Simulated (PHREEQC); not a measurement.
0.18 g of hydrous ferric oxide (600 m²/g; 0.2 weak and 0.005 strong sites per Fe, Dzombak-Morel constants, diffuse double layer) in 1 kg of water with 0.3 mol/kgw of an inert sodium salt and 6.1e-07 mol/kgw CuCl2 and 2.2e-05 mol/kgw CdCl2, at 25 °C; the pH is set by adding NaOH or the inert anion's acid. Oxygen alone is held at its pressure in air (log pO2 = -0.68). CO2 from the air is kept out. Nothing may precipitate in this run.

The series has 13 steps of pH, from 3 to 9.

Model: ion-association model, wateq4f.dat, run in PHREEQC.

**Question.** Near which pH is half of the Cu sorbed, and on which side is more sorbed?

**Answer.** Near pH 5.0, with more sorbed at higher pH.

**Question.** Near which pH is half of the Cd sorbed, and on which side is more sorbed?

**Answer.** Near pH 7.0, with more sorbed at higher pH.

The database's constant for dissolved Cu(OH)2 is higher than later reviews accept. The oxide is taken as insoluble; below pH 4 it would dissolve.
